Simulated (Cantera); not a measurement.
# Reactions in the system H-N-Ni-S

Cantera with NASA thermochemical tables; ideal gases at 1 bar, condensed phases pure. Values are per mole of reaction as written; species without (g) are pure solids or liquids, kept so even where they would boil at 1 bar.

4 NH3(g) + 3 Ni3S2 = 6 H2S(g) + 9 Ni + 4 N(g)

| T (K) | ΔH° (kJ) | ΔS° (J/K) | ΔG° (kJ) | log10 K | condensed phases |
|---|---|---|---|---|---|
| 1450 | 2287.8 | 616.0 | 1394.6 | -50.24 | Ni3S2(l), Ni(s) |
| 1550 | 2275.8 | 608.0 | 1333.4 | -44.94 | Ni3S2(l), Ni(s) |
| 1650 | 2264.5 | 600.9 | 1273.0 | -40.30 | Ni3S2(l), Ni(s) |
| 1750 | 2408.5 | 684.1 | 1211.3 | -36.15 | Ni3S2(l), Ni(l) |
| 1850 | 2398.5 | 678.6 | 1143.1 | -32.28 | Ni3S2(l), Ni(l) |
| 1950 | 2388.3 | 673.2 | 1075.5 | -28.81 | Ni3S2(l), Ni(l) |
| 2050 | 2378.1 | 668.1 | 1008.5 | -25.70 | Ni3S2(l), Ni(l) |
| 2150 | 2367.8 | 663.2 | 941.9 | -22.88 | Ni3S2(l), Ni(l) |
| 2250 | 2357.4 | 658.5 | 875.8 | -20.33 | Ni3S2(l), Ni(l) |
| 2350 | 2346.9 | 653.9 | 810.2 | -18.01 | Ni3S2(l), Ni(l) |
